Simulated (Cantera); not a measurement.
Source: NASA polynomial tables (part measured, part estimated), evaluated in Cantera. Values are per mole of reaction as written; species without (g) are pure solids or liquids, kept so even where they would boil at 1 bar. NbO: taken at fixed stoichiometry.

4 NbO + 6 OH(g) ⇌ 3 H₂(g) + 2 Nb₂O₅, with ΔH° = -2356.5 kJ and ΔS° = -619.7 J/K at 300 K.

Task: How far is the shortcut ΔG° ≈ ΔH°(300 K) − T·ΔS°(300 K) from the full temperature-dependent value at 1723, 1748, 1773, 1798, 1823, 1848, 1873, 1898 K?

Result: 
```tsv
T (K)	shortcut (kJ)	full (kJ)	difference (kJ)	difference in log10 K	condensed phases
1723	-1288.7	-1345.6	56.9	-1.72	NbO(s), Nb₂O₅(s)
1748	-1273.2	-1331.8	58.6	-1.75	NbO(s), Nb₂O₅(s)
1773	-1257.7	-1318.0	60.3	-1.78	NbO(s), Nb₂O₅(s)
1798	-1242.2	-1305.7	63.5	-1.85	NbO(s), Nb₂O₅(l)
1823	-1226.7	-1294.9	68.2	-1.95	NbO(s), Nb₂O₅(l)
1848	-1211.2	-1284.2	72.9	-2.06	NbO(s), Nb₂O₅(l)
1873	-1195.7	-1273.5	77.7	-2.17	NbO(s), Nb₂O₅(l)
1898	-1180.3	-1262.8	82.5	-2.27	NbO(s), Nb₂O₅(l)
```
The shortcut ignores heat capacities and the phase changes listed.
